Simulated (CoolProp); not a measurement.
A single-stage vapour-compression cycle with the fluid: evaporating at 251.15 K (dew point), condensing at 291.15 K (bubble point), superheat 5 K, subcooling 5 K, compressor efficiency 0.65, no pressure losses. The same conditions are run with several fluids, on thermodynamics alone (safety and materials aside).

The numbers come from the reference Helmholtz-energy equation of state of each fluid (R227EA: Lemmon 2016; isobutene: Lemmon 2005; CHF3 (R23): Penoncello 2003; propylene: Lemmon 2013; R410A: Lemmon 2003; propane: Lemmon 2009) in CoolProp. Blends and air are pseudo-pure fits.

```tsv
fluid	cooling COP	pressure ratio	discharge temperature (K)	refrigerating effect (kJ/kg)	volumetric capacity (kJ/m³)
R227EA	3.43	4.63	299.1	99.2	___
isobutene	3.65	4.53	318.9	334	489
CHF3 (R23)	2.79	3.02	332.7	123	6620
propylene	3.52	3.39	326.3	331	2000
R410A	3.43	3.70	336.1	198	___
propane	3.54	3.49	___	324	1630
```

Q: Complete the blanks.

A: 
- R227EA, volumetric capacity (kJ/m³): 649
- R410A, volumetric capacity (kJ/m³): 2750
- propane, discharge temperature (K): 320.0
